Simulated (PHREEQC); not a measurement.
PHREEQC input (ion-association model, phreeqc.dat):

```
SOLUTION 1
  temp 25
  units mg/L
  pH 3.88
  pe 8.4
  Na 2500
  K 65.9
  Ca 7.31
  Mg 95.7
  Cl 1550
  S(6) 3710 as SO4
  Li 1.39
  Mn(2) 7.18
  Cu(2) 1.36
  Zn 161
END
```

Output:

```
Initial solution 1.

-----------------------------Solution composition------------------------------

	Elements           Molality       Moles

	Ca                1.839e-04   1.839e-04
	Cl                4.408e-02   4.408e-02
	Cu(2)             2.158e-05   2.158e-05
	K                 1.699e-03   1.699e-03
	Li                2.020e-04   2.020e-04
	Mg                3.968e-03   3.968e-03
	Mn(2)             1.318e-04   1.318e-04
	Na                1.096e-01   1.096e-01
	S(6)              3.894e-02   3.894e-02
	Zn                2.483e-03   2.483e-03

----------------------------Description of solution----------------------------

                                       pH  =   3.880
                                       pe  =   8.400
    Specific Conductance (µS/cm,  25°C)  = 10636
                        Density (g/cm³)  =   1.00394
                               Volume (L)  =   1.00421
                        Activity of water  =   0.997
                 Ionic strength (mol/kgw)  =   1.460e-01
                       Mass of water (kg)  =   1.000e+00
                 Total alkalinity (eq/kg)  =  -3.292e-04
                       Temperature (°C)  =  25.00
                  Electrical balance (eq)  =   3.492e-03
 Percent error, 100*(Cat-|An|)/(Cat+|An|)  =   1.56
                               Iterations  =   7
                                  Total H  = 1.110128e+02
                                  Total O  = 5.566196e+01

----------------------------Distribution of species----------------------------

                                               Log       Log       Log    mole V
   Species          Molality    Activity  Molality  Activity     Gamma  cm³/mol

   H+              1.627e-04   1.318e-04    -3.788    -3.880    -0.092      0.00
   OH-             1.045e-10   7.653e-11    -9.981   -10.116    -0.135     -3.62
   H2O             5.551e+01   9.967e-01     1.744    -0.001     0.000     18.07
Ca            1.839e-04
   Ca+2            1.152e-04   4.040e-05    -3.939    -4.394    -0.455    -17.32
   CaSO4           6.863e-05   7.098e-05    -4.163    -4.149     0.015      7.50
   CaHSO4+         8.083e-08   6.150e-08    -7.092    -7.211    -0.119     (0)
   CaOH+           6.663e-14   5.070e-14   -13.176   -13.295    -0.119     (0)
Cl            4.408e-02
   Cl-             4.402e-02   3.253e-02    -1.356    -1.488    -0.131     18.40
   ZnCl+           4.944e-05   3.667e-05    -4.306    -4.436    -0.130    -14.21
   MnCl+           4.937e-06   3.747e-06    -5.307    -5.426    -0.120     -2.90
   ZnCl2           1.208e-06   1.249e-06    -5.918    -5.903     0.015    102.03
   CuCl+           5.247e-07   3.892e-07    -6.280    -6.410    -0.130      1.04
   ZnCl3-          6.145e-08   4.558e-08    -7.211    -7.341    -0.130     16.18
   MnCl2           5.144e-08   5.320e-08    -7.289    -7.274     0.015     85.89
   CuCl2           6.573e-09   6.798e-09    -8.182    -8.168     0.015     31.02
   ZnOHCl          3.298e-09   3.411e-09    -8.482    -8.467     0.015     (0)
   ZnCl4-2         2.239e-09   7.430e-10    -8.650    -9.129    -0.479    146.96
   MnCl3-          6.279e-10   4.766e-10    -9.202    -9.322    -0.120     44.04
   CuCl3-          1.058e-12   7.845e-13   -11.976   -12.105    -0.130     (0)
   CuCl4-2         3.853e-16   1.279e-16   -15.414   -15.893    -0.479     (0)
Cu(2)         2.158e-05
   Cu+2            1.238e-05   4.445e-06    -4.907    -5.352    -0.445    -25.85
   CuSO4           8.669e-06   8.965e-06    -5.062    -5.047     0.015     13.09
   CuCl+           5.247e-07   3.892e-07    -6.280    -6.410    -0.130      1.04
   CuCl2           6.573e-09   6.798e-09    -8.182    -8.168     0.015     31.02
   CuOH+           4.531e-10   3.361e-10    -9.344    -9.474    -0.130     (0)
   Cu(OH)2         5.134e-12   5.309e-12   -11.290   -11.275     0.015     (0)
   CuCl3-          1.058e-12   7.845e-13   -11.976   -12.105    -0.130     (0)
   Cu2(OH)2+2      1.475e-13   4.943e-14   -12.831   -13.306    -0.475     (0)
   CuCl4-2         3.853e-16   1.279e-16   -15.414   -15.893    -0.479     (0)
   Cu(OH)3-        3.179e-21   2.419e-21   -20.498   -20.616    -0.119     (0)
   Cu(OH)4-2       1.089e-29   3.649e-30   -28.963   -29.438    -0.475     (0)
H(0)          3.771e-28
   H2              1.885e-28   1.950e-28   -27.725   -27.710     0.015     28.61
K             1.699e-03
   K+              1.593e-03   1.172e-03    -2.798    -2.931    -0.133      9.29
   KSO4-           1.063e-04   8.135e-05    -3.973    -4.090    -0.116     34.44
Li            2.020e-04
   Li+             1.934e-04   1.498e-04    -3.713    -3.825    -0.111     -1.09
   LiSO4-          8.508e-06   6.458e-06    -5.070    -5.190    -0.120     (0)
Mg            3.968e-03
   Mg+2            2.171e-03   8.028e-04    -2.663    -3.095    -0.432    -21.02
   MgSO4           1.798e-03   1.859e-03    -2.745    -2.731     0.015      5.84
   MgOH+           2.822e-11   2.204e-11   -10.549   -10.657    -0.107     (0)
Mn(2)         1.318e-04
   Mn+2            7.874e-05   2.828e-05    -4.104    -4.549    -0.445    -17.83
   MnSO4           4.804e-05   4.968e-05    -4.318    -4.304     0.015     22.54
   MnCl+           4.937e-06   3.747e-06    -5.307    -5.426    -0.120     -2.90
   MnCl2           5.144e-08   5.320e-08    -7.289    -7.274     0.015     85.89
   MnCl3-          6.279e-10   4.766e-10    -9.202    -9.322    -0.120     44.04
   MnOH+           7.241e-12   5.496e-12   -11.140   -11.260    -0.120     (0)
   Mn(OH)3-        2.552e-28   1.937e-28   -27.593   -27.713    -0.120     (0)
Na            1.096e-01
   Na+             1.045e-01   7.981e-02    -0.981    -1.098    -0.117     -1.01
   NaSO4-          5.163e-03   3.951e-03    -2.287    -2.403    -0.116     16.93
   NaOH            5.906e-22   6.108e-22   -21.229   -21.214     0.015     (0)
O(0)          2.107e-37
   O2              1.053e-37   1.089e-37   -36.977   -36.963     0.015     30.40
S(6)          3.894e-02
   SO4-2           3.017e-02   9.878e-03    -1.520    -2.005    -0.485     15.84
   NaSO4-          5.163e-03   3.951e-03    -2.287    -2.403    -0.116     16.93
   MgSO4           1.798e-03   1.859e-03    -2.745    -2.731     0.015      5.84
   ZnSO4           9.379e-04   9.700e-04    -3.028    -3.013     0.015     21.71
   Zn(SO4)2-2      2.323e-04   7.788e-05    -3.634    -4.109    -0.475    -10.73
   HSO4-           1.664e-04   1.266e-04    -3.779    -3.898    -0.119     40.60
   KSO4-           1.063e-04   8.135e-05    -3.973    -4.090    -0.116     34.44
   CaSO4           6.863e-05   7.098e-05    -4.163    -4.149     0.015      7.50
   MnSO4           4.804e-05   4.968e-05    -4.318    -4.304     0.015     22.54
   CuSO4           8.669e-06   8.965e-06    -5.062    -5.047     0.015     13.09
   LiSO4-          8.508e-06   6.458e-06    -5.070    -5.190    -0.120     (0)
   CaHSO4+         8.083e-08   6.150e-08    -7.092    -7.211    -0.119     (0)
Zn            2.483e-03
   Zn+2            1.262e-03   4.189e-04    -2.899    -3.378    -0.479    -24.58
   ZnSO4           9.379e-04   9.700e-04    -3.028    -3.013     0.015     21.71
   Zn(SO4)2-2      2.323e-04   7.788e-05    -3.634    -4.109    -0.475    -10.73
   ZnCl+           4.944e-05   3.667e-05    -4.306    -4.436    -0.130    -14.21
   ZnCl2           1.208e-06   1.249e-06    -5.918    -5.903     0.015    102.03
   ZnCl3-          6.145e-08   4.558e-08    -7.211    -7.341    -0.130     16.18
   ZnOH+           4.564e-09   3.473e-09    -8.341    -8.459    -0.119     (0)
   ZnOHCl          3.298e-09   3.411e-09    -8.482    -8.467     0.015     (0)
   ZnCl4-2         2.239e-09   7.430e-10    -8.650    -9.129    -0.479    146.96
   Zn(OH)2         2.915e-13   3.015e-13   -12.535   -12.521     0.015     (0)
   Zn(OH)3-        9.473e-21   7.208e-21   -20.024   -20.142    -0.119     (0)
   Zn(OH)4-2       2.577e-29   8.637e-30   -28.589   -29.064    -0.475     (0)

------------------------------Saturation indices-------------------------------

  Phase               SI** log IAP   log K(298 K,   1 atm)

  Gypsum           -1.82     -6.40   -4.58  CaSO4:2H2O
  H2(g)           -24.61    -27.71   -3.10  H2
  H2O(g)           -1.50     -0.00    1.50  H2O
  Halite           -4.16     -2.59    1.57  NaCl
  Hausmannite     -26.84     34.19   61.03  Mn3O4
  Manganite        -9.85     15.49   25.34  MnOOH
  O2(g)           -34.07    -36.96   -2.89  O2
  Pyrochroite     -11.99      3.21   15.20  Mn(OH)2
  Pyrolusite      -13.61     27.77   41.38  MnO2:H2O
  Sylvite          -5.32     -4.42    0.90  KCl
  Zn(OH)2(e)       -7.12      4.38   11.50  Zn(OH)2

**For a gas, SI = log10(fugacity). Fugacity = pressure * phi / 1 atm.
  For ideal gases, phi = 1.
```

No solid was allowed to form. Rows of some solids may be left out of the saturation table.
